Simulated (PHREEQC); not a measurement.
PHREEQC input (ion-association model, wateq4f.dat):

```
SOLUTION 1
  temp 25
  units mol/kgw
  pH 7 charge
  S(6) 0.093
  Ni 0.012
  B 0.022
  Fe(2) 0.081
END
```

Output:

```
Initial solution 1.

-----------------------------Solution composition------------------------------

	Elements           Molality       Moles

	B                 2.200e-02   2.200e-02
	Fe(2)             8.100e-02   8.100e-02
	Ni                1.200e-02   1.200e-02
	S(6)              9.300e-02   9.300e-02

----------------------------Description of solution----------------------------

                                       pH  =   5.568      Charge balance
                                       pe  =   4.000
                        Activity of water  =   0.997
                 Ionic strength (mol/kgw)  =   2.042e-01
                       Mass of water (kg)  =   1.000e+00
                 Total alkalinity (eq/kg)  =   2.174e-14
                       Temperature (°C)  =  25.00
                  Electrical balance (eq)  =   2.137e-10
 Percent error, 100*(Cat-|An|)/(Cat+|An|)  =   0.00
                               Iterations  =   7
                                  Total H  = 1.110784e+02
                                  Total O  = 5.594422e+01

----------------------------Distribution of species----------------------------

                                               Log       Log       Log    mole V
   Species          Molality    Activity  Molality  Activity     Gamma  cm³/mol

   H+              3.394e-06   2.705e-06    -5.469    -5.568    -0.099      0.00
   OH-             5.234e-09   3.691e-09    -8.281    -8.433    -0.152     (0)
   H2O             5.551e+01   9.972e-01     1.744    -0.001     0.000     18.07
B             2.200e-02
   H3BO3           2.199e-02   2.305e-02    -1.658    -1.637     0.020     (0)
   H2BO3-          7.222e-06   4.904e-06    -5.141    -5.309    -0.168     (0)
Fe(2)         8.100e-02
   Fe+2            4.457e-02   1.450e-02    -1.351    -1.839    -0.488     (0)
   FeSO4           3.643e-02   3.818e-02    -1.439    -1.418     0.020     (0)
   FeOH+           2.293e-06   1.691e-06    -5.640    -5.772    -0.132     (0)
   FeHSO4+         9.105e-07   6.788e-07    -6.041    -6.168    -0.127     (0)
   Fe(OH)2         5.062e-12   5.306e-12   -11.296   -11.275     0.020     (0)
   Fe(OH)3-        9.856e-17   7.268e-17   -16.006   -16.139    -0.132     (0)
H(0)          9.882e-23
   H2              4.941e-23   5.179e-23   -22.306   -22.286     0.020     (0)
Ni            1.200e-02
   Ni+2            6.474e-03   2.001e-03    -2.189    -2.699    -0.510     (0)
   NiSO4           5.511e-03   5.776e-03    -2.259    -2.238     0.020     (0)
   Ni(SO4)2-2      1.486e-05   4.593e-06    -4.828    -5.338    -0.510     (0)
   NiOH+           1.366e-07   1.018e-07    -6.865    -6.992    -0.127     (0)
   Ni(OH)2         2.595e-11   2.720e-11   -10.586   -10.565     0.020     (0)
   Ni(OH)3-        1.345e-16   1.003e-16   -15.871   -15.999    -0.127     (0)
O(0)          0.000e+00
   O2              0.000e+00   0.000e+00   -47.831   -47.811     0.020     (0)
S(6)          9.300e-02
   SO4-2           5.102e-02   1.481e-02    -1.292    -1.830    -0.537     (0)
   FeSO4           3.643e-02   3.818e-02    -1.439    -1.418     0.020     (0)
   NiSO4           5.511e-03   5.776e-03    -2.259    -2.238     0.020     (0)
   Ni(SO4)2-2      1.486e-05   4.593e-06    -4.828    -5.338    -0.510     (0)
   HSO4-           5.352e-06   3.894e-06    -5.271    -5.410    -0.138     (0)
   FeHSO4+         9.105e-07   6.788e-07    -6.041    -6.168    -0.127     (0)

------------------------------Saturation indices-------------------------------

  Phase               SI** log IAP   log K(298 K,   1 atm)

  Bunsenite        -4.01      8.44   12.45  NiO
  H2(g)           -19.14    -22.29   -3.15  H2
  H2O(g)           -1.51     -0.00    1.51  H2O
  Melanterite      -1.47     -3.68   -2.21  FeSO4:7H2O
  Morenosite       -2.18     -4.54   -2.36  NiSO4:7H2O
  Ni(OH)2          -2.37      8.43   10.80  Ni(OH)2
  Ni4(OH)6SO4     -11.22     20.78   32.00  Ni4(OH)6SO4
  O2(g)           -44.92    -47.81   -2.89  O2
  Retgersite       -2.50     -4.54   -2.04  NiSO4:6H2O

**For a gas, SI = log10(fugacity). Fugacity = pressure * phi / 1 atm.
  For ideal gases, phi = 1.
```

This is a speciation only: nothing precipitates in the calculation. Rows of some solids may be left out of the saturation table. The pe isn't typed and stays at its default of 4, so the indices of metals, sulfur and redox gases mean little.
